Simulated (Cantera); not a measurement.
Dilute partial oxidation

An isothermal, constant-pressure homogeneous reactor starts with 0.378 % C2H6, 0.219 % O2, 99.4 % N2, at 1100 K and 11.0 bar.

Detailed kinetics in Cantera: GRI-Mech 3.0 (53 species, 325 reactions). GRI-Mech 3.0 stops at C3 and has no aromatics, soot or wall deposition, so with more carbon than oxygen in the feed, carbon stays in small species such as C2H2 where larger ones or solid carbon would form.

| t (s) | x C2H6 | x O2 | x NO2 | x HCN | x CO2 | x N2O | x CH2CO |
|---|---|---|---|---|---|---|---|
| 5.00e-5 | 0.00378 | 0.00219 | <1e-12 | <1e-12 | <1e-12 | <1e-12 | <1e-12 |
| 0.000170 | 0.00378 | 0.00219 | <1e-12 | <1e-12 | <1e-12 | <1e-12 | <1e-12 |
| 0.000576 | 0.00378 | 0.00219 | <1e-12 | <1e-12 | 2.10e-12 | <1e-12 | 4.48e-12 |
| 0.00196 | 0.00377 | 0.00219 | <1e-12 | <1e-12 | 2.05e-11 | 1.79e-11 | 1.77e-10 |
| 0.00665 | 0.00373 | 0.00218 | <1e-12 | <1e-12 | 3.76e-10 | 2.34e-10 | 2.36e-8 |
| 0.0226 | 0.00217 | 0.00170 | <1e-12 | <1e-12 | 1.40e-6 | 3.12e-9 | 3.40e-5 |
| 0.0766 | 0.000182 | 6.61e-5 | 1.44e-12 | 6.45e-11 | 5.19e-5 | 7.80e-9 | 9.47e-5 |
| 0.260 | 8.40e-5 | 5.42e-6 | <1e-12 | 7.05e-11 | 5.91e-5 | 7.51e-9 | 3.61e-5 |
| 0.884 | 5.13e-5 | 3.23e-7 | <1e-12 | 7.16e-11 | 6.07e-5 | 6.19e-9 | 9.05e-6 |
| 3.00 | 3.88e-5 | 6.57e-10 | <1e-12 | 7.19e-11 | 6.24e-5 | 3.33e-9 | 3.64e-7 |
x: mole fraction; the columns are a selection and need not sum to one.

Equilibrium at this temperature and pressure: C2H6 4.59e-7, O2 <1e-12, NO2 <1e-12, HCN 0.000533, CO2 9.03e-8, N2O <1e-12, CH2CO 4.71e-10 (gas phase only).
